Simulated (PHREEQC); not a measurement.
Part of a PHREEQC output (ion-association model, wateq4f.dat) (species under 1e-09 mol/kgw left out):

```
Initial solution 1.

-----------------------------Solution composition------------------------------

	Elements           Molality       Moles

	B                 1.240e-04   1.240e-04
	C(4)              7.990e-02   7.990e-02
	K                 1.520e-01   1.520e-01
	N(-3)             3.900e-03   3.900e-03
	Na                6.200e-05   6.200e-05

----------------------------Description of solution----------------------------

                                       pH  =  10.846      Charge balance
                                       pe  =   4.000
                        Activity of water  =   0.996
                 Ionic strength (mol/kgw)  =   2.233e-01
                       Mass of water (kg)  =   1.000e+00
                 Total alkalinity (eq/kg)  =   1.560e-01
                       Total CO2 (mol/kg)  =   7.990e-02
                       Temperature (°C)  =  25.00
                  Electrical balance (eq)  =  -2.836e-11
 Percent error, 100*(Cat-|An|)/(Cat+|An|)  =  -0.00
                               Iterations  =   9
                                  Total H  = 1.110342e+02
                                  Total O  = 5.574729e+01

----------------------------Distribution of species----------------------------

                                               Log       Log       Log    mole V
   Species          Molality    Activity  Molality  Activity     Gamma  cm³/mol

   OH-             1.003e-03   7.000e-04    -2.999    -3.155    -0.156     (0)
   H2O             5.551e+01   9.960e-01     1.744    -0.002     0.000     18.07
B             1.240e-04
   H2BO3-          1.221e-04   8.185e-05    -3.913    -4.087    -0.174     (0)
   H3BO3           1.924e-06   2.026e-06    -5.716    -5.693     0.022     (0)
C(4)          7.990e-02
   CO3-2           7.115e-02   2.127e-02    -1.148    -1.672    -0.524     (0)
   HCO3-           8.735e-03   6.459e-03    -2.059    -2.190    -0.131     (0)
   NaCO3-          1.753e-05   1.296e-05    -4.756    -4.887    -0.131     (0)
   CO2             1.973e-07   2.077e-07    -6.705    -6.683     0.022     (0)
   NaHCO3          1.129e-07   1.189e-07    -6.947    -6.925     0.022     (0)
K             1.520e-01
   K+              1.520e-01   1.069e-01    -0.818    -0.971    -0.153     (0)
N(-3)         3.900e-03
   NH3             3.773e-03   3.773e-03    -2.423    -2.423     0.000     (0)
   NH4+            1.271e-04   9.430e-05    -3.896    -4.025    -0.130     (0)
Na            6.200e-05
   Na+             4.436e-05   3.273e-05    -4.353    -4.485    -0.132     (0)
   NaCO3-          1.753e-05   1.296e-05    -4.756    -4.887    -0.131     (0)
   NaHCO3          1.129e-07   1.189e-07    -6.947    -6.925     0.022     (0)

------------------------------Saturation indices-------------------------------

  Phase               SI** log IAP   log K(298 K,   1 atm)

  CO2(g)           -5.21     -6.68   -1.47  CO2
  H2(g)           -29.69    -32.84   -3.15  H2
  H2O(g)           -1.51     -0.00    1.51  H2O
  Nahcolite        -6.13     -6.67   -0.55  NaHCO3
  Natron           -9.35    -10.66   -1.31  Na2CO3:10H2O
  NH3(g)           -4.19     -2.42    1.77  NH3
  O2(g)           -23.81    -26.70   -2.89  O2
  Thermonatrite   -10.77    -10.64    0.12  Na2CO3:H2O
  Trona           -16.53    -17.32   -0.80  NaHCO3:Na2CO3:2H2O

**For a gas, SI = log10(fugacity). Fugacity = pressure * phi / 1 atm.
  For ideal gases, phi = 1.
```

Problem. What share of the B does its main species hold, and what mean charge does dissolved B carry?

Solution. H2BO3- holds 98 % of the B; over all its species the charge per B is -0.98.

No solid was allowed to form. Rows of some solids may be left out of the saturation table. The pe isn't typed and stays at its default of 4, so the indices of metals, sulfur and redox gases mean little.
